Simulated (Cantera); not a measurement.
Cantera run:

```python
import numpy as np
import cantera as ct

gas_names = [...]  # 151 gases of nasa_gas.yaml made of C, H, N, O, Si
cond_names = """
    C(gr) C6H6(L) C7H8(L) C8H18(L),n-octa H2O(s) H2O(L) Si(cr) Si(L) SiC(b) SiO2(Lqz) SiO2(hqz) SiO2(L)
    Si2N2O(s) Si3N4(a)
""".split()


# ... load() reads the species with a 1 bar reference pressure and builds the phases ...
atoms = {
    'Si': {'Si': 1},
    'NH3': {'N': 1, 'H': 3},
    'CO': {'C': 1, 'O': 1},
}
top_T = {'C(gr)': 4500, 'SiC(b)': 3050, 'Si2N2O(s)': 2100, 'Si3N4(a)': 2400}  # K; cautious upper limits of use, not melting points


# ... equilibrate(T, P, feed) seeds the gas with the atoms and calls Mixture.equilibrate('TP', solver="vcs", rtol=1e-11, max_steps=5000) ...
results = []
feed = {'Si': 1, 'NH3': 0.19, 'CO': 0.49}  # mol
P = 190  # Pa
for T in [923, 1023, 1123, 1223, 1323, 1423, 1523, 1623]:
    mix = equilibrate(T, P, feed)
    results.append((T, P, feed, dict(zip(mix.species_names, mix.species_moles))))

top = {s: max(r[3][s] / sum(r[3][g] for g in gas_names) for r in results) for s in gas_names}
cols = sorted((s for s in top if top[s] > 0.0001), key=lambda s: -top[s])[:7]
seen = [c for c in cond_names if any(r[3].get(c, 0) > 1e-12 for r in results)]
print("log10 of partial pressures in bar; condensed amounts in mol")
print(f"{'T/K':>10s}" + "".join(f"{s[:9]:>10s}" for s in cols + seen))
for T, P, feed, n in results:
    ng = sum(n[g] for g in gas_names)
    print(f"{T:10.4g}" + "".join(f"{np.log10(max(n[s] / ng * P / 1e5, 1e-99)):10.3f}" for s in cols)
          + "".join(f"{n.get(c, 0):10.4g}" for c in seen))
```

Output:

```
log10 of partial pressures in bar; condensed amounts in mol
       T/K        H2       SiO        CO        N2         H    Si(cr)    SiC(b) SiO2(hqz) Si2N2O(s)
       923    -2.721   -10.799   -13.822   -17.689   -10.972    0.1225      0.49    0.1975     0.095
      1023    -2.721    -8.876   -11.532   -14.986    -9.744    0.1225      0.49    0.1975     0.095
      1123    -2.721    -7.301    -9.654   -12.769    -8.731    0.1225      0.49    0.1975     0.095
      1223    -2.721    -5.988    -8.087   -10.919    -7.883    0.1224      0.49    0.1974     0.095
      1323    -2.724    -4.879    -6.760    -9.353    -7.162    0.1215      0.49    0.1965     0.095
      1423    -2.750    -3.928    -5.623    -8.011    -6.553    0.1136    0.4896    0.1879     0.095
      1523    -2.961    -3.107    -4.638    -6.848    -6.117   0.02962     0.484    0.0926   0.09496
      1623    -3.104    -2.999    -4.004    -5.030    -5.712         0    0.4542         0   0.09162
```

Equilibrium computed with Cantera from the NASA thermochemical tables; the gas is ideal and each condensed phase is pure. Mutual solubility and eutectic melting of coexisting phases are not modelled. The tables hold silica as quartz up to 1696 K and as liquid above; real silica turns to tridymite and cristobalite and melts near 1996 K.
